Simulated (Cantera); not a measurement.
Input (Python, Cantera):

```python
import numpy as np
import cantera as ct

gas = ct.Solution("gri30.yaml")
gas.TPX = 525, 1000000, {'CH4': 1, 'O2': 1.54, 'N2': 6.62}
inlet = ct.Reservoir(gas, clone=True)
gas.equilibrate("HP")  # start burning
reactor = ct.IdealGasConstPressureReactor(gas, energy="on", clone=False)
exhaust = ct.Reservoir(gas, clone=True)
tau = [0.038, 0.019, 0.0094, 0.0047, 0.0023, 0.0012, 0.00058, 0.00029, 0.00015, 7.3e-05, 3.6e-05][0]
for a, b in ((inlet, reactor), (reactor, exhaust)):
    ct.MassFlowController(a, b, mdot=lambda t: reactor.mass / tau)
net = ct.ReactorNet([reactor])
show = ['CH4', 'O2', 'CH2CO', 'H2O', 'NO', 'H2O2']

rows = []
print(f"{'tau/s':>10s}{'T/K':>9s}" + "".join(f"{s:>11s}" for s in show))
for tau in [0.038, 0.019, 0.0094, 0.0047, 0.0023, 0.0012, 0.00058, 0.00029, 0.00015, 7.3e-05, 3.6e-05]:
    net.initial_time = 0.0
    net.advance(30 * tau)
    before = gas.X
    net.advance(40 * tau)
    drift = np.max(np.abs(gas.X - before) / (gas.X + 1e-9))
    rows.append([gas.T, *gas[show].X, drift])
    print(f"{tau:10.3e}{gas.T:9.1f}" + "".join(f"{x:11.3e}" for x in gas[show].X))
```

Result:

```
     tau/s      T/K        CH4         O2      CH2CO        H2O         NO       H2O2
 3.800e-02   2100.0  3.087e-04  1.004e-04  4.411e-07  1.682e-01  6.629e-05  6.494e-09
 1.900e-02   2100.0  5.257e-04  1.915e-04  9.902e-07  1.683e-01  7.321e-05  1.132e-08
 9.400e-03   2099.6  8.500e-04  3.651e-04  2.213e-06  1.685e-01  7.452e-05  2.081e-08
 4.700e-03   2098.1  1.273e-03  6.777e-04  4.652e-06  1.688e-01  7.001e-05  3.890e-08
 2.300e-03   2093.8  1.804e-03  1.256e-03  9.391e-06  1.691e-01  6.111e-05  7.528e-08
 1.200e-03   2085.4  2.376e-03  2.164e-03  1.695e-05  1.692e-01  5.075e-05  1.390e-07
 5.800e-04   2066.8  3.183e-03  3.955e-03  3.187e-05  1.687e-01  3.709e-05  2.825e-07
 2.900e-04   2030.6  4.410e-03  7.299e-03  6.020e-05  1.670e-01  2.162e-05  5.871e-07
 1.500e-04   1924.3  8.024e-03  1.727e-02  1.620e-04  1.602e-01  4.376e-06  1.518e-06
 7.300e-05    525.0  1.092e-01  1.681e-01 -2.698e-17 -9.577e-15 -6.274e-20 -3.009e-18
 3.600e-05    525.0  1.092e-01  1.681e-01 -6.683e-18 -2.373e-15 -1.554e-20 -7.453e-19
```

Cantera simulation using GRI-Mech 3.0 (53 species, 325 reactions); the numbers are that mechanism's predictions, not measurements.
